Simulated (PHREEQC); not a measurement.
A solution holds 0.0017 mol NH4HF2, 0.0003 mol H2SiF6 and 0.18 mol HBF4 per kg of water, at 25 °C. Closed to the air; pH follows from the charge balance.

Computed with PHREEQC (ion-association model, wateq4f.dat).

### Question
Give the saturation index SI = log(IAP/K) of Chalcedony (SiO2), Quartz (SiO2), SiO2(a) (SiO2), before anything precipitates. Which could form?

### Answer
Chalcedony -2.98; Quartz -2.55; SiO2(a) -3.82. All of them are undersaturated. (pH 0.85.)

SiF6-2 is the database's only silicon fluoride. Real BF4- forms and hydrolyses slowly; the run takes it at equilibrium.
